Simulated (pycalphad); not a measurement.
All values are pycalphad results on the COST 507 light-alloy database (1999) (1 atm), not direct measurements. The database dates from 1999; later assessments differ in places, in temperatures and in the compounds included.

Q: Which phases does Sn-70 at.% Zn hold at 279 °C, with what compositions and amounts?

A: LIQUID with 30.8 at.% Zn and HCP_ZN with 99.88 at.% Zn. The lever rule gives (70 − 30.8)/(99.9 − 30.8) = 0.57 of HCP_ZN and 0.43 of LIQUID.

Q: Which phases does Sn-64 at.% Zn hold at 306 °C, with what compositions and amounts?

A: LIQUID with 39.1 at.% Zn and HCP_ZN with 99.84 at.% Zn. The lever rule gives (64 − 39.1)/(99.8 − 39.1) = 0.41 of HCP_ZN and 0.59 of LIQUID.

Q: Which phases does Sn-4 at.% Zn hold at 214 °C, with what compositions and amounts?

A: BCT_A5 with 0.30 at.% Zn and LIQUID with 6.6 at.% Zn. The lever rule gives (4 − 0.3)/(6.6 − 0.3) = 0.58 of LIQUID and 0.42 of BCT_A5.

Q: Which phases does Sn-77 at.% Zn hold at 315 °C, with what compositions and amounts?

A: LIQUID with 42.3 at.% Zn and HCP_ZN with 99.83 at.% Zn. The lever rule gives (77 − 42.3)/(99.8 − 42.3) = 0.60 of HCP_ZN and 0.40 of LIQUID.

HCP_ZN is hcp (Zn); BCT_A5 is bct (Sn).
